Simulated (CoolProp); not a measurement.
The fluid at 298.15 K and 15.3 MPa is throttled through a valve to 4.83 MPa with no heat exchange. The same conditions are run with several fluids, on thermodynamics alone (safety and materials aside).

Model: reference Helmholtz-energy equation of state of each fluid (cyclopentane: Gedanitz 2015; sulfur hexafluoride: Guder 2009; propyne: Polt 1992; isopentane: Lemmon 2006; chloromethane (R40): Thol 2014), in CoolProp. The equations of Platzer and Polt are older, rougher fits.

```tsv
fluid	temperature change (K)	final density (kg/m³)
cyclopentane	…	740
sulfur hexafluoride	…	1440
propyne	+2.2	614
isopentane	…	617
chloromethane (R40)	+2.9	…
```

### Question
Complete the blanks.

### Answer

- cyclopentane, temperature change (K): +4.9
- sulfur hexafluoride, temperature change (K): -1.6
- isopentane, temperature change (K): +4.2
- chloromethane (R40), final density (kg/m³): 916
